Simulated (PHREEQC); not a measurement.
PHREEQC input (ion-association model, wateq4f.dat):

```
SOLUTION 1
  temp 15
  units mmol/kgw
  pH 7 charge
  Cl 1.36
  Pb 0.68
  N(5) 0.7
  Zn 0.35
END
```

Output:

```
Initial solution 1.

-----------------------------Solution composition------------------------------

	Elements           Molality       Moles

	Cl                1.360e-03   1.360e-03
	N(5)              7.000e-04   7.000e-04
	Pb                6.800e-04   6.800e-04
	Zn                3.500e-04   3.500e-04

----------------------------Description of solution----------------------------

                                       pH  =   5.492      Charge balance
                                       pe  =   4.000
                        Activity of water  =   1.000
                 Ionic strength (mol/kgw)  =   3.033e-03
                       Mass of water (kg)  =   1.000e+00
                 Total alkalinity (eq/kg)  =   8.054e-15
                       Temperature (°C)  =  15.00
                  Electrical balance (eq)  =   1.078e-13
 Percent error, 100*(Cat-|An|)/(Cat+|An|)  =   0.00
                               Iterations  =   6
                                  Total H  = 1.110124e+02
                                  Total O  = 5.550832e+01

----------------------------Distribution of species----------------------------

                                               Log       Log       Log    mole V
   Species          Molality    Activity  Molality  Activity     Gamma  cm³/mol

   H+              3.405e-06   3.224e-06    -5.468    -5.492    -0.024      0.00
   OH-             1.484e-09   1.398e-09    -8.828    -8.854    -0.026     (0)
   H2O             5.551e+01   9.999e-01     1.744    -0.000     0.000     18.03
Cl            1.360e-03
   Cl-             1.338e-03   1.261e-03    -2.874    -2.899    -0.026     (0)
   PbCl+           2.113e-05   1.992e-05    -4.675    -4.701    -0.026     (0)
   ZnCl+           6.334e-07   5.969e-07    -6.198    -6.224    -0.026     (0)
   PbCl2           4.824e-08   4.828e-08    -7.317    -7.316     0.000     (0)
   ZnOHCl          3.592e-09   3.595e-09    -8.445    -8.444     0.000     (0)
   ZnCl2           7.552e-10   7.557e-10    -9.122    -9.122     0.000     (0)
   PbCl3-          4.812e-11   4.535e-11   -10.318   -10.343    -0.026     (0)
   ZnCl3-          1.066e-12   1.005e-12   -11.972   -11.998    -0.026     (0)
   PbCl4-2         3.202e-14   2.526e-14   -13.495   -13.597    -0.103     (0)
   ZnCl4-2         7.384e-16   5.847e-16   -15.132   -15.233    -0.101     (0)
H(0)          1.630e-22
   H2              8.149e-23   8.155e-23   -22.089   -22.089     0.000     (0)
N(5)          7.000e-04
   NO3-            6.947e-04   6.540e-04    -3.158    -3.184    -0.026     (0)
   PbNO3+          5.265e-06   4.962e-06    -5.279    -5.304    -0.026     (0)
O(0)          0.000e+00
   O2              0.000e+00   0.000e+00   -51.542   -51.542     0.000     (0)
Pb            6.800e-04
   Pb+2            6.501e-04   5.130e-04    -3.187    -3.290    -0.103     (0)
   PbCl+           2.113e-05   1.992e-05    -4.675    -4.701    -0.026     (0)
   PbNO3+          5.265e-06   4.962e-06    -5.279    -5.304    -0.026     (0)
   PbOH+           3.292e-06   3.103e-06    -5.483    -5.508    -0.026     (0)
   Pb2OH+3         6.073e-08   3.563e-08    -7.217    -7.448    -0.232     (0)
   PbCl2           4.824e-08   4.828e-08    -7.317    -7.316     0.000     (0)
   Pb(OH)2         3.742e-10   3.744e-10    -9.427    -9.427     0.000     (0)
   PbCl3-          4.812e-11   4.535e-11   -10.318   -10.343    -0.026     (0)
   Pb3(OH)4+2      4.422e-13   3.489e-13   -12.354   -12.457    -0.103     (0)
   PbCl4-2         3.202e-14   2.526e-14   -13.495   -13.597    -0.103     (0)
   Pb(OH)3-        1.415e-15   1.334e-15   -14.849   -14.875    -0.026     (0)
   Pb(OH)4-2       1.201e-21   9.477e-22   -20.920   -21.023    -0.103     (0)
Zn            3.500e-04
   Zn+2            3.493e-04   2.776e-04    -3.457    -3.557    -0.100     (0)
   ZnCl+           6.334e-07   5.969e-07    -6.198    -6.224    -0.026     (0)
   ZnOH+           4.571e-08   4.308e-08    -7.340    -7.366    -0.026     (0)
   ZnOHCl          3.592e-09   3.595e-09    -8.445    -8.444     0.000     (0)
   ZnCl2           7.552e-10   7.557e-10    -9.122    -9.122     0.000     (0)
   Zn(OH)2         3.361e-10   3.363e-10    -9.474    -9.473     0.000     (0)
   ZnCl3-          1.066e-12   1.005e-12   -11.972   -11.998    -0.026     (0)
   ZnCl4-2         7.384e-16   5.847e-16   -15.132   -15.233    -0.101     (0)
   Zn(OH)3-        3.501e-16   3.299e-16   -15.456   -15.482    -0.026     (0)
   Zn(OH)4-2       2.056e-23   1.622e-23   -22.687   -22.790    -0.103     (0)

------------------------------Saturation indices-------------------------------

  Phase               SI** log IAP   log K(288 K,   1 atm)

  Cotunnite        -4.18     -9.09   -4.91  PbCl2
  H2(g)           -18.98    -22.09   -3.11  H2
  H2O(g)           -1.78     -0.00    1.78  H2O
  Litharge         -5.44      7.69   13.14  PbO
  Massicot         -5.64      7.69   13.34  PbO
  Minium          -34.24     42.06   76.30  Pb3O4
  O2(g)           -48.73    -51.54   -2.81  O2
  Pb(OH)2          -0.81      7.69    8.51  Pb(OH)2
  Pb2O(OH)2       -10.81     15.39   26.20  PbO:Pb(OH)2
  Pb2O3           -26.67     34.37   61.04  Pb2O3
  PbMetal         -15.55    -11.29    4.26  Pb
  PbO:0.3H2O       -5.29      7.69   12.98  PbO:0.33H2O
  Plattnerite     -24.42     26.68   51.10  PbO2
  Zincite(c)       -4.27      7.43   11.70  ZnO
  Zn(NO3)2:6H2O   -13.23     -9.93    3.30  Zn(NO3)2:6H2O
  Zn(OH)2-a        -5.02      7.43   12.45  Zn(OH)2
  Zn(OH)2-b        -4.32      7.43   11.75  Zn(OH)2
  Zn(OH)2-c        -4.77      7.43   12.20  Zn(OH)2
  Zn(OH)2-e        -4.07      7.43   11.50  Zn(OH)2
  Zn(OH)2-g        -4.28      7.43   11.71  Zn(OH)2
  Zn2(OH)3Cl       -8.74      6.46   15.20  Zn2(OH)3Cl
  Zn5(OH)8Cl2     -18.15     20.35   38.50  Zn5(OH)8Cl2
  ZnCl2           -16.83     -9.36    7.47  ZnCl2
  ZnMetal         -38.25    -11.56   26.69  Zn
  ZnO(a)           -3.88      7.43   11.31  ZnO

**For a gas, SI = log10(fugacity). Fugacity = pressure * phi / 1 atm.
  For ideal gases, phi = 1.
```

No solid was allowed to form. Complexes and solids missing from the database can't appear. Rows of some solids may be left out of the saturation table. The pe isn't typed and stays at its default of 4, so the indices of metals, sulfur and redox gases mean little. Solids whose constants lack an enthalpy keep their 25 °C log K in the table.
